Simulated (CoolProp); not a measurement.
Saturation properties of CF3OCH3 (HFE-143m).

Computed with CoolProp (reference Helmholtz-energy equation of state, Akasaka 2012).

```
T (K)  p (MPa)  vapour density (kg/m³)  enthalpy of vaporisation (kJ/kg)
-----  -------  ----------------------  --------------------------------
264.8   0.1887                   9.272                             204.0
267.2   0.2066                   10.11                             202.3
269.6        …                       …                             200.6
272     0.2463                   11.97                             198.8
274.4   0.2682                   12.99                             197.0
276.8   0.2916                   14.08                                 …
279.2   0.3165                       …                             193.4
281.6   0.3430                   16.49                             191.6
284     0.3712                   17.81                             189.7
286.4        …                   19.21                             187.8
288.7   0.4313                       …                             185.9
291.1   0.4648                       …                                 …
293.5   0.5001                   23.90                             181.9
```

Problem. Fill in the missing entries.

Solution. 
- 269.6, p (MPa): 0.2258
- 269.6, vapour density (kg/m³): 11.01
- 276.8, enthalpy of vaporisation (kJ/kg): 195.2
- 279.2, vapour density (kg/m³): 15.25
- 286.4, p (MPa): 0.4010
- 288.7, vapour density (kg/m³): 20.64
- 291.1, vapour density (kg/m³): 22.22
- 291.1, enthalpy of vaporisation (kJ/kg): 183.9

It boils at 249.6 K under 1 atm.
